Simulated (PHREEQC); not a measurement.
Solution (25 °C): 140 mmol/kgw NaH2PO4, 36 mmol/kgw NH3 and 27 mmol/kgw NaCl. It is in equilibrium with CO2 at log p = -2 (atm). Otherwise closed; pH follows from the charge balance.

All values are PHREEQC results (ion-association model, phreeqc.dat), not measurements.

### Question
The ionic strength comes out as 0.233 mol/kgw. What activity coefficients do HPO4-2, NaHPO4-, Cl-, H2PO4-, NH4+ get?

### Answer
HPO4-2 0.28, NaHPO4- 0.74, Cl- 0.70, H2PO4- 0.74, NH4+ 0.67.

This is a speciation only: nothing precipitates in the calculation. Complexes and solids missing from the database can't appear.
